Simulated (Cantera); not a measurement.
**Premixed flame**

A freely propagating, adiabatic, planar premixed flame of C2H6 : O2 : N2 = 1 : 3.65 : 17.5 (molar parts), equivalence ratio 0.96, unburnt at 575 K and 735 Torr; mixture-averaged transport, grid criteria slope 0.08 and curve 0.16, no radiation.

Computed with Cantera and GRI-Mech 3.0 (53 species, 325 reactions). Burning velocities carry a grid error of a few per cent, more on coarse grids.

| z (mm) | T (K) | u (m/s) | x C2H6 | x O2 | x OH | x H2O | x HCO | x C2H4 |
|---|---|---|---|---|---|---|---|---|
| -1.22 | 575 | 0.867 | 0.0451 | 0.165 | <1e-8 | 4.29e-5 | <1e-8 | 2.96e-7 |
| -0.812 | 577 | 0.871 | 0.0450 | 0.164 | <1e-8 | 0.000406 | <1e-8 | 5.18e-6 |
| -0.609 | 584 | 0.884 | 0.0449 | 0.163 | <1e-8 | 0.00157 | <1e-8 | 3.13e-5 |
| -0.406 | 631 | 0.960 | 0.0438 | 0.159 | 1.15e-8 | 0.00757 | <1e-8 | 0.000280 |
| -0.203 | 934 | 1.45 | 0.0328 | 0.132 | 1.23e-5 | 0.0375 | 2.69e-7 | 0.00272 |
| -0.102 | 1292 | 2.04 | 0.0153 | 0.0978 | 0.000142 | 0.0682 | 9.88e-6 | 0.00461 |
| 0 | 1650 | 2.64 | 0.00107 | 0.0576 | 0.00162 | 0.0983 | 5.33e-5 | 0.00209 |
| 0.102 | 1789 | 2.86 | 2.73e-6 | 0.0351 | 0.00466 | 0.111 | 1.10e-5 | 8.68e-5 |
| 0.203 | 1832 | 2.91 | <1e-8 | 0.0271 | 0.00603 | 0.114 | 5.13e-7 | 1.19e-6 |
| 0.406 | 1885 | 2.98 | <1e-8 | 0.0223 | 0.00657 | 0.114 | 4.75e-8 | <1e-8 |
| 0.812 | 1951 | 3.07 | <1e-8 | 0.0193 | 0.00646 | 0.116 | 2.70e-8 | <1e-8 |
| 1.62 | 2023 | 3.17 | <1e-8 | 0.0166 | 0.00585 | 0.120 | 1.32e-8 | <1e-8 |
| 3.25 | 2088 | 3.26 | <1e-8 | 0.0139 | 0.00493 | 0.124 | <1e-8 | <1e-8 |
x: mole fraction of selected species; z is measured from the peak of heat release.

| Item | Result |
|---|---|
| laminar burning velocity | 86.6 cm/s |
| thermal thickness | 0.406 mm |
| peak x(OH) | 0.00660 |
| peak x(HCO) | 5.33e-5 |
| peak x(C2H4) | 0.00464 |
| grid points | 145 |
